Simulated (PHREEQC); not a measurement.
PHREEQC input (ion-association model, phreeqc.dat):

```
SOLUTION 1
  temp 88
  units mol/kgw
  pH 7 charge
  F 0.003587
  K 8.7e-05
  S(6) 0.13
END
```

Output (species under 1e-10 mol/kgw left out):

```
Initial solution 1.

-----------------------------Solution composition------------------------------

	Elements           Molality       Moles

	F                 3.587e-03   3.587e-03
	K                 8.700e-05   8.700e-05
	S(6)              1.300e-01   1.300e-01

----------------------------Description of solution----------------------------

                                       pH  =   0.969      Charge balance
                                       pe  =   4.000
    Specific Conductance (µS/cm,  88°C)  = 119113
                        Density (g/cm³)  =   0.97403
                               Volume (L)  =   1.03983
                        Activity of water  =   0.995
                 Ionic strength (mol/kgw)  =   1.417e-01
                       Mass of water (kg)  =   1.000e+00
                 Total alkalinity (eq/kg)  =  -2.635e-01
                       Temperature (°C)  =  88.00
                  Electrical balance (eq)  =  -5.937e-10
 Percent error, 100*(Cat-|An|)/(Cat+|An|)  =  -0.00
                               Iterations  =   9
                                  Total H  = 1.112759e+02
                                  Total O  = 5.602622e+01

----------------------------Distribution of species----------------------------

                                               Log       Log       Log    mole V
   Species          Molality    Activity  Molality  Activity     Gamma  cm³/mol

   H+              1.358e-01   1.074e-01    -0.867    -0.969    -0.102      0.00
   H2O             5.551e+01   9.954e-01     1.744    -0.002     0.000     18.64
F             3.587e-03
   HF              3.577e-03   3.696e-03    -2.446    -2.432     0.014     14.00
   F-              9.259e-06   6.534e-06    -5.033    -5.185    -0.151     -2.56
   HF2-            1.373e-07   1.007e-07    -6.862    -6.997    -0.135     22.62
K             8.700e-05
   K+              8.462e-05   6.000e-05    -4.073    -4.222    -0.149     10.41
   KSO4-           2.379e-06   1.765e-06    -5.624    -5.753    -0.130     34.23
S(6)          1.300e-01
   HSO4-           1.241e-01   9.107e-02    -0.906    -1.041    -0.135     41.68
   SO4-2           5.863e-03   1.689e-03    -2.232    -2.772    -0.540     16.64
   KSO4-           2.379e-06   1.765e-06    -5.624    -5.753    -0.130     34.23

------------------------------Saturation indices-------------------------------

  Phase               SI** log IAP   log K(361 K,   1 atm)

  H2(g)           -10.19    -13.31   -3.12  H2
  H2O(g)           -0.20     -0.00    0.20  H2O
  O2(g)           -45.86    -48.97   -3.11  O2

**For a gas, SI = log10(fugacity). Fugacity = pressure * phi / 1 atm.
  For ideal gases, phi = 1.
```

This is a speciation only: nothing precipitates in the calculation. Constants without temperature data keep their 25 °C values here. Rows of some solids may be left out of the saturation table. The pe isn't typed and stays at its default of 4, so the indices of metals, sulfur and redox gases mean little. Solids whose constants lack an enthalpy keep their 25 °C log K in the table.
